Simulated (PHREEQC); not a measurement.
Part of a PHREEQC output (ion-association model, phreeqc.dat) (species under 1e-09 mol/kgw left out):

```
Initial solution 1.

-----------------------------Solution composition------------------------------

	Elements           Molality       Moles

	K                 9.570e-03   9.570e-03
	S(6)              9.570e-03   9.570e-03

----------------------------Description of solution----------------------------

                                       pH  =   2.202      Charge balance
                                       pe  =   4.000
    Specific Conductance (µS/cm,  20°C)  = 3453
                        Density (g/cm³)  =   0.99922
                               Volume (L)  =   1.00209
                        Activity of water  =   1.000
                 Ionic strength (mol/kgw)  =   2.331e-02
                       Mass of water (kg)  =   1.000e+00
                 Total alkalinity (eq/kg)  =  -9.570e-03
                       Temperature (°C)  =  20.00
                  Electrical balance (eq)  =   5.137e-15
 Percent error, 100*(Cat-|An|)/(Cat+|An|)  =   0.00
                               Iterations  =  10
                                  Total H  = 1.110220e+02
                                  Total O  = 5.554450e+01

----------------------------Distribution of species----------------------------

                                               Log       Log       Log    mole V
   Species          Molality    Activity  Molality  Activity     Gamma  cm³/mol

   H+              7.103e-03   6.284e-03    -2.149    -2.202    -0.053      0.00
   H2O             5.551e+01   9.996e-01     1.744    -0.000     0.000     18.05
K             9.570e-03
   K+              9.339e-03   8.034e-03    -2.030    -2.095    -0.065      8.94
   KSO4-           2.307e-04   2.006e-04    -3.637    -3.698    -0.061     34.07
S(6)          9.570e-03
   SO4-2           6.872e-03   3.882e-03    -2.163    -2.411    -0.248     14.23
   HSO4-           2.467e-03   2.131e-03    -2.608    -2.671    -0.063     40.02
   KSO4-           2.307e-04   2.006e-04    -3.637    -3.698    -0.061     34.07

------------------------------Saturation indices-------------------------------

  Phase               SI** log IAP   log K(293 K,   1 atm)

  H2(g)           -12.44    -15.53   -3.09  H2
  H2O(g)           -1.63     -0.00    1.63  H2O
  O2(g)           -60.10    -62.96   -2.85  O2

**For a gas, SI = log10(fugacity). Fugacity = pressure * phi / 1 atm.
  For ideal gases, phi = 1.
```

Problem. What share of the S does its main species hold, and what mean charge does dissolved S carry?

Solution. SO4-2 holds 72 % of the S; over all its species the charge per S is -1.72.

This is a speciation only: nothing precipitates in the calculation. Rows of some solids may be left out of the saturation table. The pe isn't typed and stays at its default of 4, so the indices of metals, sulfur and redox gases mean little.
